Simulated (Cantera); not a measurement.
Feed: 1 mol C2H5OH, 4 mol H2O, 11 mol N2, held at 2198 K and 7.50 Torr.

Method: chemical equilibrium by Gibbs-energy minimisation in Cantera with the NASA 1993 tables (ideal gas, pure condensed phases). Candidate condensed phases: C, C6H6, C7H8, C8H18, H2O; 136 gas species. Equilibrium is a limit: real reactors are often held back by kinetics, nucleation or transport.

Base state: N2 0.542, H2 0.198, H2O 0.134, CO 0.0874, H 0.0248, CO2 0.0112, OH 0.00233, O 0.000204 (mole fractions); condensed: gas only.

### Question
What changes in the equilibrium state with this change: temperature from 2198 K to 700 K?

### Answer
```csv
species,before,after
N2,0.542,0.552
H2,0.198,0.267
H2O,0.134,0.0803
CO,0.0874,0.0256
CO2,0.0112,0.0726
H,0.0248,<1e-9
OH,0.00233,<1e-9
CH4,<1e-9,0.00221
```
